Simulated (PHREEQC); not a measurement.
A solution holds 0.05 mol H2S, 2.2e-07 mol H4SiO4 and 0.086 mol CaCl2 per kg of water, at 25 °C. Closed to the air; pH follows from the charge balance.

All values are PHREEQC results (ion-association model, phreeqc.dat), not measurements.

**Question.** Give the saturation index SI = log(IAP/K) of Quartz (SiO2), Chalcedony (SiO2), SiO2(a) (SiO2), before anything precipitates. Which could form?

**Answer.** Quartz -2.65; Chalcedony -3.08; SiO2(a) -3.92. All of them are undersaturated. (pH 4.08.)

A positive SI says that a solid can form, not how fast.
